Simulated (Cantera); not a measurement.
What does this Cantera script print?

```python
import numpy as np
import cantera as ct

gas_names = """
    H2O CrO3 NH3
""".split()
cond_names = """
    CrN(s) Cr(cr) Cr(L)
""".split()


# ... load() reads the species with a 1 bar reference pressure and builds the phases ...
species = {s.name: s for s in load("nasa_gas.yaml", gas_names) + load("nasa_condensed.yaml", cond_names)}
# Each term lists the table entries of one substance; the one whose range holds T is used.
reactions = {
    '2 CrN + 3 H2O(g) = CrO3(g) + 2 NH3(g) + Cr':
        [(-2, ['CrN(s)']), (-3, ['H2O']), (1, ['CrO3']), (2, ['NH3']), (1, ['Cr(cr)', 'Cr(L)'])],
}


def pick(names, T):
    return next(species[n] for n in names if species[n].thermo.min_temp <= T <= species[n].thermo.max_temp)


results = []
for label, terms in reactions.items():
    print(label)
    print("     T/K   dH/kJ  dS/(J/K)   dG/kJ   log10 K")
    for T in [948, 1023, 1098, 1173, 1248, 1323, 1398, 1473, 1548, 1623, 1698]:
        used = [(nu, pick(names, T)) for nu, names in terms]
        dH = sum(nu * s.thermo.h(T) for nu, s in used) / 1e6
        dS = sum(nu * s.thermo.s(T) for nu, s in used) / 1e3
        dG = dH - T * dS / 1e3
        logK = -dG * 1e6 / (ct.gas_constant * T * np.log(10))
        results.append((label, T, dH, dS, dG, logK, [s.name for _, s in used]))
        print(f"{T:8g} {dH:8.1f} {dS:8.1f} {dG:8.1f} {logK:8.2f}")
```

Output:

```
2 CrN + 3 H2O(g) = CrO3(g) + 2 NH3(g) + Cr
     T/K   dH/kJ  dS/(J/K)   dG/kJ   log10 K
     948    561.5      5.3    556.5   -30.66
    1023    561.0      4.7    556.2   -28.40
    1098    560.5      4.3    555.8   -26.44
    1173    560.2      4.0    555.5   -24.74
    1248    559.8      3.7    555.2   -23.24
    1323    559.6      3.5    554.9   -21.91
    1398    559.4      3.4    554.7   -20.73
    1473    559.3      3.3    554.4   -19.66
    1548    559.2      3.2    554.2   -18.70
    1623    559.2      3.3    554.0   -17.83
    1698    559.3      3.3    553.7   -17.03
```

Standard-state values (1 bar) from the NASA 1993 polynomials, evaluated with Cantera. Condensed species are held in their standard states even where they would react or evaporate.
